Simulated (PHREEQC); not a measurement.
PHREEQC input (ion-association model, wateq4f.dat):

```
SOLUTION 1
  temp 25
  units mol/kgw
  pH 7 charge
  Cl 0.0048
  Cd 0.0024
END
```

Output:

```
Initial solution 1.

-----------------------------Solution composition------------------------------

	Elements           Molality       Moles

	Cd                2.400e-03   2.400e-03
	Cl                4.800e-03   4.800e-03

----------------------------Description of solution----------------------------

                                       pH  =   6.252      Charge balance
                                       pe  =   4.000
                        Activity of water  =   1.000
                 Ionic strength (mol/kgw)  =   6.098e-03
                       Mass of water (kg)  =   1.000e+00
                 Total alkalinity (eq/kg)  =   7.980e-15
                       Temperature (°C)  =  25.00
                  Electrical balance (eq)  =   6.815e-13
 Percent error, 100*(Cat-|An|)/(Cat+|An|)  =   0.00
                               Iterations  =   4
                                  Total H  = 1.110124e+02
                                  Total O  = 5.550622e+01

----------------------------Distribution of species----------------------------

                                               Log       Log       Log    mole V
   Species          Molality    Activity  Molality  Activity     Gamma  cm³/mol

   H+              6.026e-07   5.593e-07    -6.220    -6.252    -0.032      0.00
   OH-             1.947e-08   1.790e-08    -7.711    -7.747    -0.037     (0)
   H2O             5.551e+01   9.999e-01     1.744    -0.000     0.000     18.07
Cd            2.400e-03
   Cd+2            1.853e-03   1.330e-03    -2.732    -2.876    -0.144     (0)
   CdCl+           5.385e-04   4.957e-04    -3.269    -3.305    -0.036     (0)
   CdCl2           8.054e-06   8.065e-06    -5.094    -5.093     0.001     (0)
   CdOHCl          3.655e-07   3.660e-07    -6.437    -6.436     0.001     (0)
   CdOH+           2.148e-07   1.977e-07    -6.668    -6.704    -0.036     (0)
   CdCl3-          2.158e-08   1.986e-08    -7.666    -7.702    -0.036     (0)
   Cd2OH+3         2.716e-09   1.288e-09    -8.566    -8.890    -0.324     (0)
   Cd(OH)2         1.896e-11   1.898e-11   -10.722   -10.722     0.001     (0)
   Cd(OH)3-        4.137e-18   3.808e-18   -17.383   -17.419    -0.036     (0)
   Cd(OH)4-2       8.454e-26   6.067e-26   -25.073   -25.217    -0.144     (0)
Cl            4.800e-03
   Cl-             4.245e-03   3.903e-03    -2.372    -2.409    -0.036     (0)
   CdCl+           5.385e-04   4.957e-04    -3.269    -3.305    -0.036     (0)
   CdCl2           8.054e-06   8.065e-06    -5.094    -5.093     0.001     (0)
   CdOHCl          3.655e-07   3.660e-07    -6.437    -6.436     0.001     (0)
   CdCl3-          2.158e-08   1.986e-08    -7.666    -7.702    -0.036     (0)
H(0)          4.423e-24
   H2              2.212e-24   2.215e-24   -23.655   -23.655     0.001     (0)
O(0)          0.000e+00
   O2              0.000e+00   0.000e+00   -45.071   -45.071     0.001     (0)

------------------------------Saturation indices-------------------------------

  Phase               SI** log IAP   log K(298 K,   1 atm)

  Cd(gamma)       -24.47    -10.88   13.59  Cd
  Cd(OH)2          -4.02      9.63   13.65  Cd(OH)2
  Cd(OH)2(a)       -4.10      9.63   13.73  Cd(OH)2
  CdCl2            -7.01     -7.69   -0.68  CdCl2
  CdCl2:2.5H2O     -5.75     -7.69   -1.94  CdCl2:2.5H2O
  CdCl2:H2O        -5.98     -7.69   -1.71  CdCl2:H2O
  CdMetal         -24.37    -10.88   13.49  Cd
  CdOHCl           -2.55      0.97    3.52  CdOHCl
  H2(g)           -20.50    -23.65   -3.15  H2
  H2O(g)           -1.51     -0.00    1.51  H2O
  Monteponite      -4.14      9.63   13.77  CdO
  O2(g)           -42.18    -45.07   -2.89  O2

**For a gas, SI = log10(fugacity). Fugacity = pressure * phi / 1 atm.
  For ideal gases, phi = 1.
```

Precipitation was switched off in this run. Rows of some solids may be left out of the saturation table. The pe isn't typed and stays at its default of 4, so the indices of metals, sulfur and redox gases mean little.
